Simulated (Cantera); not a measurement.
An adiabatic, constant-volume homogeneous reactor starts with C2H4 : O2 : N2 = 1 : 1.67 : 9 (molar parts), equivalence ratio 1.8, at 1650 K and 28.6 atm.

Computed with Cantera and GRI-Mech 3.0 (53 species, 325 reactions). GRI-Mech 3.0 was tuned for natural gas; its chemistry of ethylene as a main component is partial and can be far from experiment. The pressure lies above the range GRI-Mech 3.0 was tuned for (to about 10 atm). Above 3000 K some thermodynamic fits are extrapolated.

Predict: time of steepest temperature rise; temperature at 1.00 s; equilibrium temperature; x(O2) at 1.00 s; x(H) at 1.00 s; x(NO) at 1.00 s; x(O) at 1.00 s.


| Quantity | Result |
|---|---|
| time of steepest temperature rise | 1.25 µs |
| temperature at 1.00 s | 3152 K |
| equilibrium temperature | 3152 K |
| x(O2) at 1.00 s | 0.000110 (gas-phase equilibrium 0.000110) |
| x(H) at 1.00 s | 0.00828 (gas-phase equilibrium 0.00828) |
| x(NO) at 1.00 s | 0.00122 (gas-phase equilibrium 0.00122) |
| x(O) at 1.00 s | 0.000248 (gas-phase equilibrium 0.000248) |
